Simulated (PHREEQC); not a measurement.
PHREEQC input (ion-association model, wateq4f.dat):

```
SOLUTION 1
  temp 25
  units mmol/kgw
  pH 7 charge
  N(5) 1.96
  Ag 1.55
  Br 0.0165
  K 0.0165
  Cu(2) 0.205
END
```

Output (species under 1e-10 mol/kgw left out):

```
Initial solution 1.

-----------------------------Solution composition------------------------------

	Elements           Molality       Moles

	Ag                1.550e-03   1.550e-03
	Br                1.650e-05   1.650e-05
	Cu(2)             2.050e-04   2.050e-04
	K                 1.650e-05   1.650e-05
	N(5)              1.960e-03   1.960e-03

----------------------------Description of solution----------------------------

                                       pH  =   5.624      Charge balance
                                       pe  =   4.000
                        Activity of water  =   1.000
                 Ionic strength (mol/kgw)  =   2.163e-03
                       Mass of water (kg)  =   1.000e+00
                 Total alkalinity (eq/kg)  =   3.499e-13
                       Temperature (°C)  =  25.00
                  Electrical balance (eq)  =   3.618e-13
 Percent error, 100*(Cat-|An|)/(Cat+|An|)  =   0.00
                               Iterations  =   8
                                  Total H  = 1.110124e+02
                                  Total O  = 5.551210e+01

----------------------------Distribution of species----------------------------

                                               Log       Log       Log    mole V
   Species          Molality    Activity  Molality  Activity     Gamma  cm³/mol

   H+              2.495e-06   2.378e-06    -5.603    -5.624    -0.021      0.00
   OH-             4.434e-09   4.210e-09    -8.353    -8.376    -0.023     (0)
   H2O             5.551e+01   9.999e-01     1.744    -0.000     0.000     18.07
Ag            1.550e-03
   Ag+             1.533e-03   1.456e-03    -2.815    -2.837    -0.022     (0)
   AgBr            1.582e-05   1.583e-05    -4.801    -4.801     0.000     (0)
   AgNO3           1.387e-06   1.388e-06    -5.858    -5.858     0.000     (0)
   AgBr2-          1.143e-08   1.085e-08    -7.942    -7.964    -0.022     (0)
   AgOH            6.119e-10   6.122e-10    -9.213    -9.213     0.000     (0)
Br            1.650e-05
   AgBr            1.582e-05   1.583e-05    -4.801    -4.801     0.000     (0)
   Br-             6.585e-07   6.255e-07    -6.181    -6.204    -0.022     (0)
   AgBr2-          1.143e-08   1.085e-08    -7.942    -7.964    -0.022     (0)
Cu(2)         2.050e-04
   Cu+2            2.031e-04   1.663e-04    -3.692    -3.779    -0.087     (0)
   CuOH+           7.362e-07   6.992e-07    -6.133    -6.155    -0.022     (0)
   Cu(OH)2         6.140e-07   6.143e-07    -6.212    -6.212     0.000     (0)
   Cu2(OH)2+2      2.628e-07   2.139e-07    -6.580    -6.670    -0.089     (0)
K             1.650e-05
   K+              1.650e-05   1.567e-05    -4.783    -4.805    -0.022     (0)
N(5)          1.960e-03
   NO3-            1.959e-03   1.859e-03    -2.708    -2.731    -0.023     (0)
   AgNO3           1.387e-06   1.388e-06    -5.858    -5.858     0.000     (0)

------------------------------Saturation indices-------------------------------

  Phase               SI** log IAP   log K(298 K,   1 atm)

  Ag2O             -7.01      5.57   12.58  Ag2O
  AgMetal           6.67     -6.84  -13.51  Ag
  Bromyrite         3.23     -9.04  -12.27  AgBr
  Cu(OH)2          -1.17      7.47    8.64  Cu(OH)2
  Cu2(OH)3NO3      -2.66      6.58    9.24  Cu2(OH)3NO3
  H2(g)           -19.25    -22.40   -3.15  H2
  H2O(g)           -1.51     -0.00    1.51  H2O
  O2(g)           -44.69    -47.58   -2.89  O2
  Tenorite         -0.15      7.47    7.62  CuO

**For a gas, SI = log10(fugacity). Fugacity = pressure * phi / 1 atm.
  For ideal gases, phi = 1.
```

This is a speciation only: nothing precipitates in the calculation. The solution is supersaturated, for example in Bromyrite, so a real one may precipitate; this is no full list. Complexes and solids missing from the database can't appear. Rows of some solids may be left out of the saturation table. The pe isn't typed and stays at its default of 4, so the indices of metals, sulfur and redox gases mean little.
